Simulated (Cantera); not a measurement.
**Carbon deposition, reforming and gasification: CO + NH₃ + H₂**

A closed system holds: 1 mol CO, 0.05 mol NH₃, 3.2 mol H₂, held at 17300 Torr.

These are equilibrium values from Cantera (NASA tables, ideal gas, pure condensed phases), not measurements of a reactor. Candidate condensed phases: C, C₆H₆, C₇H₈, C₈H₁₈, H₂O; 136 gas species. The numbers say what is thermodynamically allowed, not how fast it happens.

```
T (°C)  log p H₂  log p CO  log p H  log p N₂
------  --------  --------  -------  --------
1550        1.24      0.72    -2.74     -0.88
1650        1.24      0.73    -2.41     -0.88
1750        1.24      0.73    -2.10     -0.88
1850        1.24      0.73    -1.82     -0.89
1950        1.24      0.73    -1.57     -0.89
2050        1.24      0.73    -1.34     -0.89
2150        1.24      0.73    -1.13     -0.89
2250        1.24      0.73    -0.94     -0.90
2350        1.24      0.73    -0.76     -0.90
2450        1.24      0.72    -0.59     -0.90
```
log p: log10 of the partial pressure in bar; nothing condenses.

From 1550 °C to 2450 °C nothing is condensed. The main C-bearing gas is CO throughout.
